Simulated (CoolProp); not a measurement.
The fluid at 293.15 K and 1.03 MPa flows at 0.11 m/s in a round tube of 20 mm bore and 45 µm roughness, fully developed (64/Re and Nu = 3.66 if laminar; Colebrook and Gnielinski if turbulent). The same conditions are run with several fluids, on thermodynamics alone (safety and materials aside).

Model: reference Helmholtz-energy equation of state of each fluid (R1234yf: Lemmon 2022; R1234ze(E): Thol 2016; c-C4F8 (RC318): Platzer 1990; R11: Jacobsen 1992), in CoolProp. The equations of Platzer and Polt are older, rougher fits.

```tsv
fluid	Reynolds number	Darcy friction factor	pressure drop (Pa/m)	heat-transfer coefficient (W/(m² K))	mass flow (kg/h)
R1234yf	15700	0.0314	10.6	315	138
R1234ze(E)	12900	0.0325	11.6	?	147
c-C4F8 (RC318)	8420	0.0354	?	231	189
R11	7130	?	?	?	185
```

### Question
Fill in the missing entries.

### Answer

- R1234ze(E), heat-transfer coefficient (W/(m² K)): 317
- c-C4F8 (RC318), pressure drop (Pa/m): 16.3
- R11, Darcy friction factor: 0.0367
- R11, pressure drop (Pa/m): 16.5
- R11, heat-transfer coefficient (W/(m² K)): 226

Transport values come from each fluid's own correlations; those of R1234yf, R1234ze(E), c-C4F8 (RC318), R11 are estimates that may be off by 10 % or more.
